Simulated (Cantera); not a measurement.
A Cantera script and its output.

```python
import numpy as np
import cantera as ct

gas = ct.Solution("gri30.yaml")
gas.TPX = 1800, 140000, {'CH4': 1, 'O2': 3.39, 'N2': 12.7}
reactor = ct.IdealGasReactor(gas, energy="on", clone=False)
net = ct.ReactorNet([reactor])
net.rtol, net.atol = 1e-08, 1e-16
show = ['CH4', 'O2', 'HO2', 'H2O2', 'HCO', 'CH2O']
times = np.geomspace(2e-06, 0.2, 16)

steps = ct.SolutionArray(gas, extra=["t"])
rows = []
print(f"{'t/s':>10s}{'T/K':>9s}{'P/Pa':>11s}" + "".join(f"{s:>11s}" for s in show))
for t in times:
    while net.time < t:
        t_next = net.step()
        steps.append(gas.state, t=t_next)
    rows.append([np.interp(t, steps.t, y) for y in (steps.T, steps.P, *steps(*show).X.T)])
    print(f"{t:10.3e}{rows[-1][0]:9.1f}{rows[-1][1]:11.4g}" + "".join(f"{x:11.3e}" for x in rows[-1][2:]))
rate = np.gradient(steps.T, steps.t)
print("integrator steps:", len(steps.t))
if steps.T.max() > steps.T[0] + 200:
    print(f"time of steepest temperature rise: {steps.t[rate.argmax()]:.4e} s")
gas.TPX = 1800, 140000, {'CH4': 1, 'O2': 3.39, 'N2': 12.7}
gas.equilibrate("UV")
print(f"equilibrium (UV): T = {gas.T:.1f} K  " + "  ".join(f"{s} {gas[s].X[0]:.3e}" for s in show))
```

Output:

```
       t/s      T/K       P/Pa        CH4         O2        HO2       H2O2        HCO       CH2O
 2.000e-06   1799.9    1.4e+05  5.849e-02  1.984e-01  2.514e-06  2.352e-08  5.080e-11  4.838e-07
 4.309e-06   1799.8    1.4e+05  5.846e-02  1.983e-01  5.342e-06  5.873e-08  3.160e-10  2.669e-06
 9.283e-06   1799.6    1.4e+05  5.838e-02  1.983e-01  1.115e-05  1.347e-07  2.198e-09  1.471e-05
 2.000e-05   1799.4    1.4e+05  5.808e-02  1.982e-01  2.282e-05  3.023e-07  2.172e-08  8.843e-05
 4.309e-05   1803.7  1.404e+05  5.611e-02  1.970e-01  6.477e-05  1.075e-06  5.418e-07  6.750e-04
 9.283e-05   2650.3  2.143e+05  8.061e-17  8.026e-02  1.178e-05  2.667e-07  3.145e-08  9.838e-11
 2.000e-04   2835.1  2.265e+05  1.275e-16  7.850e-02  1.754e-05  5.274e-07  1.650e-08  8.743e-11
 4.309e-04   2829.4  2.259e+05  1.267e-16  7.600e-02  1.698e-05  5.182e-07  1.598e-08  8.604e-11
 9.283e-04   2820.7  2.251e+05  1.250e-16  7.289e-02  1.620e-05  5.025e-07  1.541e-08  8.436e-11
 2.000e-03   2815.3  2.245e+05  1.240e-16  7.096e-02  1.572e-05  4.926e-07  1.507e-08  8.334e-11
 4.309e-03   2814.4  2.244e+05  1.238e-16  7.063e-02  1.564e-05  4.909e-07  1.501e-08  8.316e-11
 9.283e-03   2814.4  2.244e+05  1.238e-16  7.062e-02  1.564e-05  4.909e-07  1.501e-08  8.316e-11
 2.000e-02   2814.4  2.244e+05  1.238e-16  7.062e-02  1.564e-05  4.909e-07  1.501e-08  8.316e-11
 4.309e-02   2814.4  2.244e+05  1.238e-16  7.062e-02  1.564e-05  4.909e-07  1.501e-08  8.316e-11
 9.283e-02   2814.4  2.244e+05  1.238e-16  7.062e-02  1.564e-05  4.909e-07  1.501e-08  8.316e-11
 2.000e-01   2814.4  2.244e+05  1.238e-16  7.062e-02  1.564e-05  4.909e-07  1.501e-08  8.316e-11
integrator steps: 1613
time of steepest temperature rise: 7.7079e-05 s
equilibrium (UV): T = 2814.4 K  CH4 1.748e-16  O2 7.062e-02  HO2 1.564e-05  H2O2 4.909e-07  HCO 1.501e-08  CH2O 8.316e-11
```

Detailed kinetics in Cantera: GRI-Mech 3.0 (53 species, 325 reactions).
